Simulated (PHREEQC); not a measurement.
# Buffer (model solution)

Make-up at 20 °C: 0.0039 mol NaH2PO4, 0.03 mol Na2CO3 and 0.0067 mol KCl per kg of water. Closed to the air; pH follows from the charge balance.

Equilibrium calculation in PHREEQC: ion-association model, phreeqc.dat.

Each row changes one thing in this solution. No solid was allowed to form.

```tsv
case	pH	ionic strength (mol/kgw)	Na+ (mol/kgw)	SI of Halite (NaCl)	SI of Sylvite (KCl)
as made	10.71	0.0872	0.0573	-5.19	-5.44
temperature from 20 to 65 °C	9.99	0.0655	0.0471	-5.31	-5.64
Na2CO3 left out	4.84	0.0106	0.00390	-6.24	?
temperature from 20 to 60 °C	10.07	0.0674	0.0479	-5.29	-5.62
Na2CO3 from 0.03 to 0.15 mol/kgw	11.07	?	0.235	-4.67	-5.56
NaH2PO4 replaced by NaAlO2 at the same molality	11.24	0.0847	0.0567	-5.19	-5.44
```

Problem. Fill in the missing entries.

Solution. 
- Na2CO3 left out, SI of Sylvite (KCl): -5.32
- Na2CO3 from 0.03 to 0.15 mol/kgw, ionic strength (mol/kgw): 0.323

Some of these states are supersaturated (in Gibbsite (slow to form), for instance). At this temperature some constants are extrapolated from 25 °C, and those without enthalpy data are left unchanged.
